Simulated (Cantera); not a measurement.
What does this Cantera script print?

```python
import numpy as np
import cantera as ct

gas_names = """
    Electron C C+ C- CCL CCLF3 CCL2 CCL2F2 CCL3 CCL3F CCL4 CF CF+ CF2 CF2+ CF3 CF3+ CF4 CH CH+ CHCL
    CHCLF2 CHCL2F CHCL3 CHF3 CH2 CH2CLF CH2CL2 CH2F2 CH3 CH3CL CH3F CH4 C2 C2+ C2- C2CL2 C2CL4 C2CL6
    C2F2 C2F4 C2H C2HCL C2HF C2H2,acetylene C2H2,vinylidene C2H3,vinyl C2H4 C2H5 C2H6 C3 C3H3,propargyl
    C3H4,allene C3H4,propyne C3H4,cyclo- C3H5,allyl C3H6,propylene C3H6,cyclo- C3H7,n-propyl
    C3H7,i-propyl C3H8 C4 C4H2 C4H4,1,3-cyclo- C4H6,butadiene C4H6,2-butyne C4H6,cyclo- C4H8,1-butene
    C4H8,cis2-buten C4H8,tr2-butene C4H8,isobutene C4H8,cyclo- C4H9,n-butyl C4H9,i-butyl C4H9,s-butyl
    C4H9,t-butyl C4H10,isobutane C4H10,n-butane C5 C5H6,1,3cyclo- C5H8,cyclo- C5H10,1-pentene
    C5H10,cyclo- C5H11,pentyl C5H11,t-pentyl C5H12,n-pentane C5H12,i-pentane CH3C(CH3)2CH3 C6H2
    C6H5,phenyl C6H6 C6H10,cyclo- C6H12,1-hexene C6H12,cyclo- C6H13,n-hexyl C7H7,benzyl C7H8
    C7H14,1-heptene C7H15,n-heptyl C7H16,n-heptane C8H8,styrene C8H10,ethylbenz C8H16,1-octene
    C8H17,n-octyl C8H18,isooctane C8H18,n-octane C9H19,n-nonyl C10H8,naphthale C10H21,n-decyl
    C12H9,o-bipheny C12H10,bipheny CL CL+ CL- CLF CLF3 CL2 F F+ F- F2 H H+ H- HCL HF H2 H2+ H2- H2F2
    H3F3 H4F4 H5F5 H6F6 H7F7
""".split()
cond_names = """
    C(gr) C6H6(L) C7H8(L) C8H18(L),n-octa
""".split()


def load(file, names, dense=False):
    # The tables refer to 1 bar. Condensed volumes are neglected.
    table = {s.name: s for s in ct.Species.list_from_file(file)}
    out = []
    for n in names:
        d = dict(table[n].input_data)
        d["thermo"] = dict(d["thermo"], **{"reference-pressure": 1e5})
        if dense:
            d["equation-of-state"] = {"model": "constant-volume", "density": "1e6 g/cm^3"}
        out.append(ct.Species.from_dict(d))
    return out


gas = ct.Solution(thermo="ideal-gas", species=load("nasa_gas.yaml", gas_names))
cond = {s.name: ct.Solution(thermo="fixed-stoichiometry", species=[s], name=s.name)
        for s in load("nasa_condensed.yaml", cond_names, dense=True)}
atoms = {
    'CF4': {'C': 1, 'F': 4},
    'HCl': {'H': 1, 'CL': 1},
    'CH4': {'C': 1, 'H': 4},
}
top_T = {'C(gr)': 4500}  # K; cautious upper limits of use, not melting points


def equilibrate(T, P, feed):
    n = {}
    for name, mol in feed.items():
        for a, k in atoms[name].items():
            n[a] = n.get(a, 0.0) + k * mol
    gas.TPX = T, P, n
    mass = sum(n.values()) * gas.mean_molecular_weight
    gas.equilibrate("TP")
    valid = [c for c in cond.values() if c.min_temp <= T <= top_T.get(c.name, c.max_temp)]
    mix = ct.Mixture([(gas, mass / gas.mean_molecular_weight)] + [(c, 0.0) for c in valid])
    mix.T, mix.P = T, P
    mix.equilibrate("TP", solver="gibbs", rtol=1e-10, max_steps=50000)
    return mix


results = []
feed = {'CF4': 1, 'HCl': 0.013, 'CH4': 0.24}  # mol
P = 44  # Pa
for T in [2000, 2250, 2500, 2750, 3000, 3250, 3500, 3750, 4000, 4250, 4500, 4750, 5000]:
    mix = equilibrate(T, P, feed)
    results.append((T, P, feed, dict(zip(mix.species_names, mix.species_moles))))
    x = sorted(zip(gas.X, gas.species_names), reverse=True)
    print(f"T = {T:g} K  P = {P:g} Pa  gas = {mix.phase_moles(0):.4g} mol")
    print("   x: " + "  ".join(f"{s} {v:.3e}" for v, s in x if v > 1e-06))
    print("   condensed (mol): " + ("  ".join(f"{mix.phase(i).name} {mix.phase_moles(i):.4g}"
          for i in range(1, mix.n_phases) if mix.phase_moles(i) > 1e-12) or "none"))
```

Result:

```
T = 2000 K  P = 44 Pa  gas = 2.414 mol
   x: HF 4.031e-01  F 2.311e-01  CF2 2.053e-01  CF4 1.492e-01  CL 5.378e-03  CF3 4.813e-03  CF 1.073e-03  HCL 5.178e-06  H 4.310e-06  CLF 1.836e-06  C2F2 1.662e-06
   condensed (mol): C(gr) 0.3701
T = 2250 K  P = 44 Pa  gas = 3.562 mol
   x: F 5.916e-01  HF 2.731e-01  CF2 1.215e-01  CF 8.169e-03  CL 3.647e-03  CF4 1.335e-03  CF3 6.265e-04  H 5.869e-05  C3 1.477e-05  C 8.280e-06  C2F2 4.019e-06  HCL 2.359e-06  C2 1.300e-06
   condensed (mol): C(gr) 0.771
T = 2500 K  P = 44 Pa  gas = 3.927 mol
   x: F 6.999e-01  HF 2.467e-01  CF2 2.451e-02  CF 2.286e-02  CL 3.307e-03  C3 1.130e-03  H 1.058e-03  C 3.782e-04  C2 1.041e-04  CF3 2.110e-05  HCL 3.446e-06  C5 3.362e-06  CF4 2.960e-06  C2F2 2.510e-06
   condensed (mol): C(gr) 1.038
T = 2750 K  P = 44 Pa  gas = 4.266 mol
   x: F 6.696e-01  HF 2.151e-01  CF 4.379e-02  C3 3.834e-02  H 1.290e-02  C 8.581e-03  CF2 4.549e-03  C2 3.707e-03  CL 3.042e-03  C5 3.072e-04  C4 5.968e-05  C2H 4.209e-05  H2 1.565e-05  HCL 5.327e-06  C2HF 2.149e-06  C2F2 1.177e-06
   condensed (mol): C(gr) 0.4668
T = 3000 K  P = 44 Pa  gas = 4.885 mol
   x: F 6.569e-01  HF 1.297e-01  H 6.922e-02  C3 4.961e-02  C 4.746e-02  CF 3.132e-02  C2 1.223e-02  CL 2.656e-03  CF2 4.731e-04  C5 1.542e-04  C2H 1.257e-04  H2 8.457e-05  C4 6.908e-05  HCL 4.765e-06  CH 4.112e-06  CF+ 1.441e-06  Electron 1.328e-06
   condensed (mol): none
T = 3250 K  P = 44 Pa  gas = 5.659 mol
   x: F 6.524e-01  H 1.325e-01  C 1.287e-01  HF 3.923e-02  C3 1.592e-02  CF 1.513e-02  C2 1.364e-02  CL 2.295e-03  H2 7.495e-05  C2H 5.956e-05  CF2 4.510e-05  C4 1.300e-05  C5 9.093e-06  CH 7.180e-06  CF+ 4.197e-06  Electron 4.155e-06  HCL 1.934e-06
   condensed (mol): none
T = 3500 K  P = 44 Pa  gas = 6.091 mol
   x: F 6.428e-01  C 1.837e-01  H 1.506e-01  HF 9.064e-03  C2 5.508e-03  CF 4.864e-03  CL 2.134e-03  C3 1.338e-03  H2 2.862e-05  Electron 8.827e-06  CF+ 7.983e-06  C2H 7.535e-06  CH 4.577e-06  CF2 3.575e-06
   condensed (mol): none
T = 3750 K  P = 44 Pa  gas = 6.192 mol
   x: F 6.422e-01  C 1.955e-01  H 1.548e-01  HF 2.363e-03  CL 2.099e-03  C2 1.535e-03  CF 1.436e-03  C3 7.462e-05  Electron 1.763e-05  CF+ 1.071e-05  H2 1.049e-05  C+ 6.964e-06  CH 2.228e-06
   condensed (mol): none
T = 4000 K  P = 44 Pa  gas = 6.216 mol
   x: F 6.423e-01  C 1.980e-01  H 1.558e-01  CL 2.091e-03  HF 7.156e-04  CF 4.732e-04  C2 4.610e-04  Electron 4.146e-05  C+ 3.103e-05  CF+ 1.045e-05  C3 5.256e-06  H2 4.204e-06  CH 1.118e-06
   condensed (mol): none
T = 4250 K  P = 44 Pa  gas = 6.223 mol
   x: F 6.423e-01  C 1.987e-01  H 1.561e-01  CL 2.089e-03  HF 2.479e-04  CF 1.759e-04  C2 1.568e-04  Electron 1.055e-04  C+ 9.693e-05  CF+ 8.526e-06  H2 1.860e-06
   condensed (mol): none
T = 4500 K  P = 44 Pa  gas = 6.226 mol
   x: F 6.423e-01  C 1.987e-01  H 1.562e-01  CL 2.088e-03  Electron 2.583e-04  C+ 2.512e-04  HF 9.634e-05  CF 7.262e-05  C2 5.979e-05  CF+ 6.694e-06
   condensed (mol): none
T = 4750 K  P = 44 Pa  gas = 6.229 mol
   x: F 6.421e-01  C 1.984e-01  H 1.562e-01  CL 2.087e-03  Electron 5.870e-04  C+ 5.804e-04  HF 4.127e-05  CF 3.280e-05  C2 2.513e-05  CF+ 5.306e-06  H+ 1.165e-06
   condensed (mol): none
T = 5000 K  P = 44 Pa  gas = 6.233 mol
   x: F 6.417e-01  C 1.977e-01  H 1.561e-01  CL 2.085e-03  Electron 1.237e-03  C+ 1.229e-03  HF 1.920e-05  CF 1.597e-05  C2 1.146e-05  CF+ 4.285e-06  H+ 3.306e-06
   condensed (mol): none
```

Cantera equilibrium calculation (NASA polynomials, part measured and part estimated; ideal gas, pure solids and liquids). Gases not in the tables: C2F6 and larger saturated fluorocarbons.
